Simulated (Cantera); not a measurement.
Charge: 1 mol SiCl4, a varied amount of C3H8, 1.4 mol H2, equilibrated at 0.0100 bar.

Cantera equilibrium calculation (NASA polynomials, part measured and part estimated; ideal gas, pure solids and liquids). Candidate condensed phases: C, C6H6, C7H8, C8H18, Si, SiC; 109 gas species. The tables' values for SiCl3 are old estimates. Equilibrium is a limit: real reactors are often held back by kinetics, nucleation or transport.

Stable condensed phases, one row left out:

```
T in K \ n(C3H8) in mol
         0.086  0.13  0.18  0.22  0.27  0.31  0.36   0.4  0.45  0.49  0.54  0.58
   2023      A     A     A     A     A     A     A     A     A     A     A     A
   1973      A     A     A     A     A     A     A     A     A     A     A     A
   1923      A     A     A     A     A     A     A     A     A     A     A     A
   1873      A     A     A     A     A     A     A     A     A     A     A     A
   1823      A     A     A     A     A     A     A     A     A     A     A     A
   1773      A     A     A     A     A     A     A     A     A     A     A     A
   1723      B     A     A     A     A     A     A     A     A     A     A     A
   1673      B     A     A     A     A     A     A     A     A     A     A     A
   1573      B     B     A     A     A     A     A     A     A     A     A     A
   1523      B     B     A     A     A     A     A     A     A     A     A     A
   1473      B     B     B     A     A     A     A     A     A     A     A     A
```

A: C + SiC; B: SiC.

Task: Give the row for 1623 K.

Result: 0.086: SiC; 0.13: SiC; 0.18: C + SiC; 0.22: C + SiC; 0.27: C + SiC; 0.31: C + SiC; 0.36: C + SiC; 0.4: C + SiC; 0.45: C + SiC; 0.49: C + SiC; 0.54: C + SiC; 0.58: C + SiC.
